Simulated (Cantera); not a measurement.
Input (Python, Cantera):

```python
import numpy as np
import cantera as ct

gas = ct.Solution("gri30.yaml")
gas.TPX = 450, 79000, {'C2H4': 1, 'O2': 2.31, 'N2': 8.68, 'CO2': 0.91}
inlet = ct.Reservoir(gas, clone=True)
gas.equilibrate("HP")  # start burning
reactor = ct.IdealGasConstPressureReactor(gas, energy="on", clone=False)
exhaust = ct.Reservoir(gas, clone=True)
tau = [0.24, 0.11, 0.052, 0.024, 0.011, 0.0053, 0.0025, 0.0011, 0.00053, 0.00025, 0.00012, 5.4e-05][0]
for a, b in ((inlet, reactor), (reactor, exhaust)):
    ct.MassFlowController(a, b, mdot=lambda t: reactor.mass / tau)
net = ct.ReactorNet([reactor])
show = ['C2H4', 'O2', 'CO2', 'H2O2', 'CH2O']

rows = []
print(f"{'tau/s':>10s}{'T/K':>9s}" + "".join(f"{s:>11s}" for s in show))
for tau in [0.24, 0.11, 0.052, 0.024, 0.011, 0.0053, 0.0025, 0.0011, 0.00053, 0.00025, 0.00012, 5.4e-05]:
    net.initial_time = 0.0
    net.advance(30 * tau)
    before = gas.X
    net.advance(40 * tau)
    drift = np.max(np.abs(gas.X - before) / (gas.X + 1e-9))
    rows.append([gas.T, *gas[show].X, drift])
    print(f"{tau:10.3e}{gas.T:9.1f}" + "".join(f"{x:11.3e}" for x in gas[show].X))
```

Output:

```
     tau/s      T/K       C2H4         O2        CO2       H2O2       CH2O
 2.400e-01   2231.1  1.068e-06  4.592e-04  1.270e-01  1.195e-08  2.520e-07
 1.100e-01   2221.9  1.934e-06  6.973e-04  1.265e-01  1.634e-08  4.191e-07
 5.200e-02   2208.6  3.326e-06  1.079e-03  1.258e-01  2.252e-08  6.547e-07
 2.400e-02   2189.1  5.741e-06  1.697e-03  1.246e-01  3.127e-08  1.012e-06
 1.100e-02   2162.1  9.978e-06  2.612e-03  1.230e-01  4.298e-08  1.558e-06
 5.300e-03   2130.1  1.701e-05  3.753e-03  1.211e-01  5.698e-08  2.368e-06
 2.500e-03   2091.7  3.031e-05  5.180e-03  1.188e-01  7.481e-08  3.768e-06
 1.100e-03   2046.5  5.981e-05  6.979e-03  1.161e-01  9.810e-08  6.663e-06
 5.300e-04   2006.1  1.156e-04  8.861e-03  1.136e-01  1.215e-07  1.186e-05
 2.500e-04   1963.5  2.448e-04  1.152e-02  1.103e-01  1.487e-07  2.330e-05
 1.200e-04   1910.0  5.766e-04  1.622e-02  1.050e-01  1.873e-07  5.040e-05
 5.400e-05   1733.9  3.004e-03  3.566e-02  9.014e-02  4.072e-07  2.020e-04
```

Detailed kinetics in Cantera: GRI-Mech 3.0 (53 species, 325 reactions). GRI-Mech 3.0 was tuned for natural gas; its chemistry of ethylene as a main component is partial and can be far from experiment.
